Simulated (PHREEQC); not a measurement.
Part of a PHREEQC output (ion-association model, wateq4f.dat) (species under 1e-09 mol/kgw left out):

```
Initial solution 1.

-----------------------------Solution composition------------------------------

	Elements           Molality       Moles

	N(5)              1.520e-02   1.520e-02
	Na                1.120e-03   1.120e-03
	Pb                7.600e-03   7.600e-03
	S(6)              5.600e-04   5.600e-04

----------------------------Description of solution----------------------------

                                       pH  =   5.019      Charge balance
                                       pe  =   4.000
                        Activity of water  =   1.000
                 Ionic strength (mol/kgw)  =   2.169e-02
                       Mass of water (kg)  =   1.000e+00
                 Total alkalinity (eq/kg)  =   5.943e-14
                       Temperature (°C)  =  15.00
                  Electrical balance (eq)  =   8.541e-13
 Percent error, 100*(Cat-|An|)/(Cat+|An|)  =   0.00
                               Iterations  =   7
                                  Total H  = 1.110125e+02
                                  Total O  = 5.555407e+01

----------------------------Distribution of species----------------------------

                                               Log       Log       Log    mole V
   Species          Molality    Activity  Molality  Activity     Gamma  cm³/mol

   H+              1.077e-05   9.567e-06    -4.968    -5.019    -0.052      0.00
   H2O             5.551e+01   9.996e-01     1.744    -0.000     0.000     18.03
N(5)          1.520e-02
   NO3-            1.442e-02   1.243e-02    -1.841    -1.906    -0.065     (0)
   PbNO3+          7.830e-04   6.802e-04    -3.106    -3.167    -0.061     (0)
Na            1.120e-03
   Na+             1.119e-03   9.741e-04    -2.951    -3.011    -0.060     (0)
   NaSO4-          7.678e-07   6.708e-07    -6.115    -6.173    -0.059     (0)
Pb            7.600e-03
   Pb+2            6.500e-03   3.701e-03    -2.187    -2.432    -0.245     (0)
   PbNO3+          7.830e-04   6.802e-04    -3.106    -3.167    -0.061     (0)
   PbSO4           3.039e-04   3.054e-04    -3.517    -3.515     0.002     (0)
   PbOH+           8.680e-06   7.541e-06    -5.061    -5.123    -0.061     (0)
   Pb2OH+3         2.218e-06   6.248e-07    -5.654    -6.204    -0.550     (0)
   Pb(SO4)2-2      4.129e-07   2.351e-07    -6.384    -6.629    -0.245     (0)
S(6)          5.600e-04
   PbSO4           3.039e-04   3.054e-04    -3.517    -3.515     0.002     (0)
   SO4-2           2.544e-04   1.467e-04    -3.594    -3.834    -0.239     (0)
   NaSO4-          7.678e-07   6.708e-07    -6.115    -6.173    -0.059     (0)
   Pb(SO4)2-2      4.129e-07   2.351e-07    -6.384    -6.629    -0.245     (0)
   HSO4-           1.274e-07   1.107e-07    -6.895    -6.956    -0.061     (0)

------------------------------Saturation indices-------------------------------

  Phase               SI** log IAP   log K(288 K,   1 atm)

  Anglesite         1.58     -6.27   -7.84  PbSO4
  H2(g)           -18.04    -21.14   -3.11  H2
  H2O(g)           -1.78     -0.00    1.78  H2O
  Larnakite         1.46      1.34   -0.12  PbO:PbSO4
  Litharge         -5.53      7.61   13.14  PbO
  Massicot         -5.73      7.61   13.34  PbO
  Minium          -35.45     40.86   76.30  Pb3O4
  Mirabilite       -8.26     -9.86   -1.60  Na2SO4:10H2O
  O2(g)           -50.62    -53.43   -2.81  O2
  Pb(OH)2          -0.90      7.61    8.51  Pb(OH)2
  Pb2O(OH)2       -10.99     15.21   26.20  PbO:Pb(OH)2
  Pb2O3           -27.79     33.25   61.04  Pb2O3
  Pb3O2SO4         -1.98      8.95   10.93  PbSO4:2PbO
  Pb4(OH)6SO4      -4.55     16.55   21.10  Pb4(OH)6SO4
  Pb4O3SO4         -6.44     16.55   22.99  PbSO4:3PbO
  PbMetal         -14.69    -10.43    4.26  Pb
  PbO:0.3H2O       -5.37      7.61   12.98  PbO:0.33H2O
  Plattnerite     -25.45     25.64   51.10  PbO2
  Thenardite       -9.69     -9.86   -0.16  Na2SO4

**For a gas, SI = log10(fugacity). Fugacity = pressure * phi / 1 atm.
  For ideal gases, phi = 1.
```

**Question.** What share of the S does its main species hold, and what mean charge does dissolved S carry?

**Answer.** PbSO4 holds 54 % of the S; over all its species the charge per S is -0.91.

This is a speciation only: nothing precipitates in the calculation. The solution is supersaturated, for example in Anglesite, Larnakite, so a real one may precipitate; this is no full list. Rows of some solids may be left out of the saturation table. The pe isn't typed and stays at its default of 4, so the indices of metals, sulfur and redox gases mean little. Solids whose constants lack an enthalpy keep their 25 °C log K in the table.
